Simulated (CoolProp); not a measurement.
A single-stage vapour-compression cycle with the fluid: evaporating at 237.15 K (dew point), condensing at 296.15 K (bubble point), superheat 2 K, subcooling 5 K, compressor efficiency 0.8, no pressure losses. The same conditions are run with several fluids, on thermodynamics alone (safety and materials aside).

The numbers come from the reference Helmholtz-energy equation of state of each fluid (nitrous oxide: Lemmon 2006; R1123: Akasaka 2020; R143a: Lemmon and Jacobsen 2000; isobutane: Bücker 2006; R115: Lemmon 2016; isobutene: Lemmon 2005) in CoolProp.

### Question
Rank nitrous oxide, R1123, R143a, isobutane, R115, isobutene by cooling COP, highest first.

### Answer
isobutene (2.66), isobutane (2.60), R143a (2.43), R1123 (2.33), R115 (2.27), nitrous oxide (2.07)

```
fluid          pressure ratio  discharge temperature (K)  refrigerating effect (kJ/kg)  volumetric capacity (kJ/m³)
-------------  --------------  -------------------------  ----------------------------  ---------------------------
nitrous oxide            5.01                      366.8                           193                         5310
R1123                    6.35                      326.2                           130                         1850
R143a                    7.14                      319.9                           141                         1070
isobutane                9.43                      311.1                           267                          279
R115                     7.34                      298.2                          71.3                          677
isobutene                10.4                      319.5                           301                          239
```
